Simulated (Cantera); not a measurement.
# Silicon carbide growth: SiH2Cl2 + C2H2 + H2 + C3H8

Feed: 1 mol SiH2Cl2, 0.53 mol C2H2, a varied amount of H2, 0.22 mol C3H8, at 100000 Pa.

These are equilibrium values from Cantera (NASA tables, ideal gas, pure condensed phases), not measurements of a reactor. Candidate condensed phases: C, C6H6, C7H8, C8H18, Si, SiC; 109 gas species. The tables' values for SiCl3 are old estimates. The numbers say what is thermodynamically allowed, not how fast it happens.

Question: Map the stable condensed phases over T = 2000, 2075, 2150, 2225, 2300, 2375, 2450, 2525, 2600 K and n(H2) in mol = 1.4, 2.3, 3.8, 6.2, 10, 17, 28, 46.

Answer: 
```
T in K \ n(H2) in mol
         1.4 2.3 3.8 6.2  10  17  28  46
   2600    A   A   A   A   A   A   B   B
   2525    A   A   A   A   A   A   A   B
   2450    A   A   A   A   A   A   A   B
   2375    A   A   A   A   A   A   A   A
   2300    A   A   A   A   A   A   A   A
   2225    A   A   A   A   A   A   A   A
   2150    A   A   A   A   A   A   A   A
   2075    A   A   A   A   A   A   A   A
   2000    A   A   A   A   A   A   A   A
```
A: C + SiC; B: SiC.
